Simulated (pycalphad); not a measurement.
# Effect of Si content in Ti-Si

CALPHAD calculation (pycalphad, COST 507 light-alloy database (1999)), 1 atm. The database dates from 1999; later assessments differ in places, in temperatures and in the compounds included. Amounts are mole fractions of atoms.

```csv
alloy,liquidus (K),first solid,solidus (K),phases at 900 K
Ti-3.944Si (wt.%),1821,bcc,1613,"hcp 0.75, SITI3 0.25"
Ti-5.993Si (wt.%),1733,bcc,1613,"hcp 0.62, SITI3 0.38"
Ti-8.106Si (wt.%),(withheld),bcc,1613,(withheld)
Ti-27.45Si (wt.%),2390,SI3TI5,2258,"SI3TI5 0.81, SI4TI5 0.19"
Ti-39.13Si (wt.%),2131,SI4TI5,1747,"SITI 0.86, SI2TI 0.14"
```

Q: What belongs in the gaps?

A: 
- Ti-8.106Si (wt.%), liquidus (K): 1613
- Ti-8.106Si (wt.%), phases at 900 K: SITI3 0.51, hcp 0.49

Database names, with the compositions (at.%) that they take in these runs: SI3TI5: Ti 61-64 Si 36-39; SITI3: Ti 75 Si 25; SI4TI5: Ti 56 Si 44; SITI: Ti 50 Si 50; SI2TI: Si 67 Ti 33.
